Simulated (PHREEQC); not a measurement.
0.75 g of hydrous ferric oxide (600 m²/g; 0.2 weak and 0.005 strong sites per Fe, Dzombak-Morel constants, diffuse double layer) in 1 kg of water with 0.005 mol/kgw of an inert sodium salt and 0.00088 mol CuSO4, 0.0026 mol Na2HAsO4 and 2.6e-05 mol PbCl2, at 25 °C; the pH is set by adding NaOH or the inert anion's acid. Oxygen alone is held at its pressure in air (log pO2 = -0.68). CO2 from the air is kept out. Nothing may precipitate in this run.

Base run: PHREEQC, ion-association model, wateq4f.dat. Each further column changes one thing. The table gives As sorbed (%).

| pH | base | no electrostatic term (-no_edl) | background salt from 0.005 to 0.0005 mol/kgw | oxide from 0.75 to 3.8 g/kgw |
|---|---|---|---|---|
| 4 | 64.5 | 64.3 | 64.5 | 100.0 |
| 4.75 | 63.9 | 64.2 | 63.9 | 100.0 |
| 5.12 | 62.5 | 63.6 | 62.4 | 100.0 |
| 5.88 | 50.6 | [?] | 50.4 | 100.0 |
| 6.25 | 43.1 | [?] | 43.0 | 100.0 |
| 7 | 34.7 | [?] | 34.7 | 100.0 |
| 7.75 | 31.5 | [?] | 31.6 | 99.8 |
| 8.12 | 30.2 | [?] | 30.2 | 99.1 |
| 8.88 | 23.6 | 64.4 | 23.5 | [?] |
| 9.25 | 19.9 | 64.8 | 19.7 | [?] |
| 10 | 16.5 | 64.8 | 16.0 | 50.6 |

Problem. Complete the blanks.

Solution. 
- 5.88, no electrostatic term (-no_edl): 56.0
- 6.25, no electrostatic term (-no_edl): 49.1
- 7, no electrostatic term (-no_edl): 40.3
- 7.75, no electrostatic term (-no_edl): 48.5
- 8.12, no electrostatic term (-no_edl): 57.4
- 8.88, oxide from 0.75 to 3.8 g/kgw: 87.9
- 9.25, oxide from 0.75 to 3.8 g/kgw: 74.3

In at least one series the solution becomes supersaturated in solids that the run did not let form, among them Cu(OH)2, Brochantite, Antlerite, Pb3(AsO4)2, Cu3(AsO4)2:6w. The database has no arsenate complexes of Pb, Cu. The database's constant for dissolved Cu(OH)2 is higher than later reviews accept.
